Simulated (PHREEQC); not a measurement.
PHREEQC input (ion-association model, phreeqc.dat):

```
SOLUTION 1
  temp 25
  units mol/kgw
  pH 7 charge
  N(5) 0.0178
  Cu(2) 0.0089
  Cl 8.4e-05
  B 0.18
END
```

Output:

```
Initial solution 1.

-----------------------------Solution composition------------------------------

	Elements           Molality       Moles

	B                 1.800e-01   1.800e-01
	Cl                8.400e-05   8.400e-05
	Cu(2)             8.900e-03   8.900e-03
	N(5)              1.780e-02   1.780e-02

----------------------------Description of solution----------------------------

                                       pH  =   4.116      Charge balance
                                       pe  =   4.000
    Specific Conductance (µS/cm,  25°C)  = 1963
                        Density (g/cm³)  =   1.00245
                               Volume (L)  =   1.01032
                        Activity of water  =   0.996
                 Ionic strength (mol/kgw)  =   2.678e-02
                       Mass of water (kg)  =   1.000e+00
                 Total alkalinity (eq/kg)  =  -8.400e-05
                       Temperature (°C)  =  25.00
                  Electrical balance (eq)  =   1.451e-11
 Percent error, 100*(Cat-|An|)/(Cat+|An|)  =   0.00
                               Iterations  =  12
                                  Total H  = 1.115525e+02
                                  Total O  = 5.609962e+01

----------------------------Distribution of species----------------------------

                                               Log       Log       Log    mole V
   Species          Molality    Activity  Molality  Activity     Gamma  cm³/mol

   H+              8.707e-05   7.649e-05    -4.060    -4.116    -0.056      0.00
   OH-             1.550e-10   1.319e-10    -9.810    -9.880    -0.070     -3.95
   H2O             5.551e+01   9.965e-01     1.744    -0.002     0.000     18.07
B             1.800e-01
   H3BO3           1.800e-01   1.811e-01    -0.745    -0.742     0.003     39.23
   H2BO3-          1.592e-06   1.362e-06    -5.798    -5.866    -0.068     (0)
Cl            8.400e-05
   Cl-             8.289e-05   7.065e-05    -4.081    -4.151    -0.069     18.20
   CuCl+           1.108e-06   9.461e-07    -5.955    -6.024    -0.069      0.76
   CuCl2           3.568e-11   3.590e-11   -10.448   -10.445     0.003     31.02
   CuCl3-          1.054e-17   8.999e-18   -16.977   -17.046    -0.069     (0)
   CuCl4-2         5.841e-24   3.187e-24   -23.234   -23.497    -0.263     (0)
Cu(2)         8.900e-03
   Cu+2            8.897e-03   4.975e-03    -2.051    -2.303    -0.252    -26.25
   CuCl+           1.108e-06   9.461e-07    -5.955    -6.024    -0.069      0.76
   CuOH+           7.592e-07   6.481e-07    -6.120    -6.188    -0.069     (0)
   Cu2(OH)2+2      3.427e-07   1.838e-07    -6.465    -6.736    -0.271     (0)
   Cu(OH)2         1.753e-08   1.764e-08    -7.756    -7.753     0.003     (0)
   CuCl2           3.568e-11   3.590e-11   -10.448   -10.445     0.003     31.02
   Cu(OH)3-        1.618e-17   1.385e-17   -16.791   -16.859    -0.068     (0)
   CuCl3-          1.054e-17   8.999e-18   -16.977   -17.046    -0.069     (0)
   CuCl4-2         5.841e-24   3.187e-24   -23.234   -23.497    -0.263     (0)
   Cu(OH)4-2       6.710e-26   3.599e-26   -25.173   -25.444    -0.271     (0)
H(0)          8.234e-20
   H2              4.117e-20   4.142e-20   -19.385   -19.383     0.003     28.61
N(5)          1.780e-02
   NO3-            1.780e-02   1.508e-02    -1.750    -1.821    -0.072     29.62
O(0)          0.000e+00
   O2              0.000e+00   0.000e+00   -53.620   -53.618     0.003     30.40

------------------------------Saturation indices-------------------------------

  Phase               SI** log IAP   log K(298 K,   1 atm)

  H2(g)           -16.28    -19.38   -3.10  H2
  H2O(g)           -1.50     -0.00    1.50  H2O
  O2(g)           -50.73    -53.62   -2.89  O2

**For a gas, SI = log10(fugacity). Fugacity = pressure * phi / 1 atm.
  For ideal gases, phi = 1.
```

No solid was allowed to form. Species that the database lacks are ignored. Rows of some solids may be left out of the saturation table. The pe isn't typed and stays at its default of 4, so the indices of metals, sulfur and redox gases mean little.
